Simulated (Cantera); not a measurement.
Predominance diagram of Fe at 1525 K against the partial pressures of O2 and H2O (log10, bar). Standard-state values (1 bar) from the NASA 1993 polynomials, evaluated with Cantera. Candidates: Fe(γ), FeO(s), Fe2O3(s), Fe3O4(s). Only these pure phases compete in this equilibrium. FeO: taken at fixed stoichiometry.

```
log p(H2O) \ log p(O2)
        columns: -29, -27.7, -26.4, -25, -23.7, -22.4, -21.1, -19.8, -18.5, -17.1, -15.8, -14.5, -13.2, -11.9, -10.5, -9.2, -7.9, -6.6, -5.3, -4, -2.6, -1.3, 0
      0  A A A A A A A A A A A A A B C C C D D D D E E
   -0.7  A A A A A A A A A A A B B B C C C D D D D E E
   -1.4  A A A A A A A A A A B B B B C C C D D D D E E
   -2.1  A A A A A A A A A B B B B B C C C D D D D E E
   -2.8  A A A A A A A A B B B B B B C C C D D D D E E
   -3.5  A A A A A A A B B B B B B B C C C D D D D E E
   -4.2  A A A A A A B B B B B B B B C C C D D D D E E
   -4.8  A A A A A B B B B B B B B B C C C D D D D E E
   -5.5  A A A A B B B B B B B B B B C C C D D D D E E
   -6.2  A A A B B B B B B B B B B B C C C D D D D E E
   -6.9  A A B B B B B B B B B B B B C C C D D D D E E
   -7.6  A B B B B B B B B B B B B B C C C D D D D E E
   -8.3  B B B B B B B B B B B B B B C C C D D D D E E
     -9  B B B B B B B B B B B B B B C C C D D D D E E
```

A: out of reach (another gas would pass 10 bar, or a non-metal would condense); B: Fe(γ); C: FeO(s); D: Fe3O4(s); E: Fe2O3(s).
